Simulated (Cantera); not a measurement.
A Cantera script and what it prints.

```python
import numpy as np
import cantera as ct

gas_names = """
    S2 H2 H2S
""".split()
cond_names = """
    Ba(cr) Ba(L) BaS(s) Pb(cr) Pb(L) PbS(s) PbS(L) Fe(a) Fe(c) Fe(d) Fe(L) FeS2(s) Na(cr) Na(L) Na2S(1)
    Na2S(2) Na2S(L) Mg(cr) Mg(L) MgS(s) Ni(cr) Ni(L) NiS(b) NiS(a) NiS(L)
""".split()


# ... load() reads the species with a 1 bar reference pressure and builds the phases ...
species = {s.name: s for s in load("nasa_gas.yaml", gas_names) + load("nasa_condensed.yaml", cond_names)}
# Each term lists the table entries of one substance; the one whose range holds T is used.
reactions = {
    '2 Ba + S2(g) = 2 BaS':
        [(-2, ['Ba(cr)', 'Ba(L)']), (-1, ['S2']), (2, ['BaS(s)'])],
    '2 Pb + S2(g) = 2 PbS':
        [(-2, ['Pb(cr)', 'Pb(L)']), (-1, ['S2']), (2, ['PbS(s)', 'PbS(L)'])],
    'Fe + S2(g) = FeS2':
        [(-1, ['Fe(a)', 'Fe(c)', 'Fe(d)', 'Fe(L)']), (-1, ['S2']), (1, ['FeS2(s)'])],
    '4 Na + S2(g) = 2 Na2S':
        [(-4, ['Na(cr)', 'Na(L)']), (-1, ['S2']), (2, ['Na2S(1)', 'Na2S(2)', 'Na2S(L)'])],
    '2 Mg + S2(g) = 2 MgS':
        [(-2, ['Mg(cr)', 'Mg(L)']), (-1, ['S2']), (2, ['MgS(s)'])],
    '2 Ni + S2(g) = 2 NiS':
        [(-2, ['Ni(cr)', 'Ni(L)']), (-1, ['S2']), (2, ['NiS(b)', 'NiS(a)', 'NiS(L)'])],
    '2 H2(g) + S2(g) = 2 H2S(g)':
        [(-2, ['H2']), (-1, ['S2']), (2, ['H2S'])],
}


def pick(names, T):
    return next(species[n] for n in names if species[n].thermo.min_temp <= T <= species[n].thermo.max_temp)


results = []
for label, terms in reactions.items():
    print(label)
    print("     T/K   dH/kJ  dS/(J/K)   dG/kJ   log10 K")
    for T in [425, 475, 525, 575, 625, 675]:
        used = [(nu, pick(names, T)) for nu, names in terms]
        dH = sum(nu * s.thermo.h(T) for nu, s in used) / 1e6
        dS = sum(nu * s.thermo.s(T) for nu, s in used) / 1e3
        dG = dH - T * dS / 1e3
        logK = -dG * 1e6 / (ct.gas_constant * T * np.log(10))
        results.append((label, T, dH, dS, dG, logK, [s.name for _, s in used]))
        print(f"{T:8g} {dH:8.1f} {dS:8.1f} {dG:8.1f} {logK:8.2f}")
```

Output:

```
2 Ba + S2(g) = 2 BaS
     T/K   dH/kJ  dS/(J/K)   dG/kJ   log10 K
     425  -1054.4   -193.0   -972.4   119.51
     475  -1054.0   -192.1   -962.8   105.87
     525  -1053.7   -191.3   -953.2    94.84
     575  -1053.3   -190.7   -943.7    85.72
     625  -1053.0   -190.2   -934.1    78.07
     675  -1052.8   -189.8   -924.6    71.55
2 Pb + S2(g) = 2 PbS
     T/K   dH/kJ  dS/(J/K)   dG/kJ   log10 K
     425   -323.5   -171.0   -250.9    30.83
     475   -323.0   -169.8   -242.4    26.65
     525   -322.5   -168.7   -233.9    23.27
     575   -322.0   -167.8   -225.5    20.48
     625   -331.2   -183.1   -216.7    18.11
     675   -330.7   -182.4   -207.6    16.06
Fe + S2(g) = FeS2
     T/K   dH/kJ  dS/(J/K)   dG/kJ   log10 K
     425   -299.2   -200.5   -213.9    26.29
     475   -298.8   -199.8   -203.9    22.43
     525   -298.5   -199.0   -194.0    19.30
     575   -298.1   -198.4   -184.0    16.72
     625   -297.8   -197.8   -174.1    14.55
     675   -297.4   -197.3   -164.2    12.71
4 Na + S2(g) = 2 Na2S
     T/K   dH/kJ  dS/(J/K)   dG/kJ   log10 K
     425   -869.5   -264.6   -757.0    93.04
     475   -868.9   -263.3   -743.8    81.79
     525   -868.2   -261.9   -730.7    72.70
     575   -867.4   -260.4   -717.6    65.19
     625   -866.4   -258.8   -704.6    58.89
     675   -865.3   -257.1   -691.7    53.53
2 Mg + S2(g) = 2 MgS
     T/K   dH/kJ  dS/(J/K)   dG/kJ   log10 K
     425   -818.7   -189.6   -738.2    90.72
     475   -818.3   -188.6   -728.7    80.13
     525   -817.9   -187.8   -719.3    71.57
     575   -817.5   -187.0   -709.9    64.49
     625   -817.1   -186.4   -700.6    58.55
     675   -816.7   -185.8   -691.3    53.49
2 Ni + S2(g) = 2 NiS
     T/K   dH/kJ  dS/(J/K)   dG/kJ   log10 K
     425   -302.9   -178.7   -227.0    27.90
     475   -302.4   -177.6   -218.1    23.98
     525   -301.9   -176.6   -209.2    20.82
     575   -301.5   -175.8   -200.4    18.21
     625   -301.4   -175.6   -191.6    16.02
     675   -288.4   -155.7   -183.3    14.19
2 H2(g) + S2(g) = 2 H2S(g)
     T/K   dH/kJ  dS/(J/K)   dG/kJ   log10 K
     425   -172.2    -85.8   -135.7    16.68
     475   -173.2    -88.1   -131.3    14.44
     525   -174.1    -90.0   -126.9    12.62
     575   -175.0    -91.6   -122.3    11.11
     625   -175.8    -93.0   -117.7     9.84
     675   -176.6    -94.1   -113.0     8.75
```

Source: NASA polynomial tables (part measured, part estimated), evaluated in Cantera. Condensed species are held in their standard states even where they would react or evaporate.
